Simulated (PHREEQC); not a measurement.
Predominance of Ca at 25 °C: total Ca 3e-06 mol/kgw, in an inert sodium salt; pH is set by adding NaOH or an inert acid, and the ionic strength runs from 0.0010 to 0.32 mol/kgw over the map. No CO2 enters from the air. The second axis is log10 of total P in mol/kgw; Ca is present as Ca, under 0.21 atm of O2. Solids allowed: Portlandite, Hydroxyapatite. Others were left out.  Each point names the form that holds most of the Ca.

Computed with PHREEQC (ion-association model, wateq4f.dat).

```
log total P | pH from 1 to 9 in steps of 0.5
  -1.2 | 1 1 1 1 1 1 1 1 1 1 1 1 2 2 2 3 3
 -1.62 | 1 1 1 1 1 1 1 1 1 1 1 1 2 2 2 2 3
 -2.03 | 1 1 1 1 1 1 1 1 1 1 1 1 1 1 2 2 3
 -2.45 | 1 1 1 1 1 1 1 1 1 1 1 1 1 1 1 1 3
 -2.87 | 1 1 1 1 1 1 1 1 1 1 1 1 1 1 1 1 1
 -3.28 | 1 1 1 1 1 1 1 1 1 1 1 1 1 1 1 1 1
  -3.7 | 1 1 1 1 1 1 1 1 1 1 1 1 1 1 1 1 1
 -4.12 | 1 1 1 1 1 1 1 1 1 1 1 1 1 1 1 1 1
 -4.53 | 1 1 1 1 1 1 1 1 1 1 1 1 1 1 1 1 1
 -4.95 | 1 1 1 1 1 1 1 1 1 1 1 1 1 1 1 1 1
 -5.37 | 1 1 1 1 1 1 1 1 1 1 1 1 1 1 1 1 1
 -5.78 | 1 1 1 1 1 1 1 1 1 1 1 1 1 1 1 1 1
  -6.2 | 1 1 1 1 1 1 1 1 1 1 1 1 1 1 1 1 1
```

Key: 1 = Ca+2, 2 = CaHPO4 (aq), 3 = CaPO4-.

Phases and species missing from the database can't appear, and slow reactions may keep a real system off this map. H3PO4, which wateq4f.dat lacks, is added to it with the constant of phreeqc.dat.
